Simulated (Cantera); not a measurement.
Standard-state values (1 bar) from the NASA 1993 polynomials, evaluated with Cantera. Values are per mole of reaction as written; species without (g) are pure solids or liquids, kept so even where they would boil at 1 bar.

Between 300 and 698 K, where is each reaction favourable under standard conditions?
- 2 NO2(g) + 3 Hg ⇌ 3 HgO + N2O(g)


- 2 NO2(g) + 3 Hg ⇌ 3 HgO + N2O(g): ΔG° is -176 kJ at 300 K and -70 kJ at 698 K; it stays negative (K > 1). ΔH° is -247 kJ and ΔS° -254 J/K at 698 K.
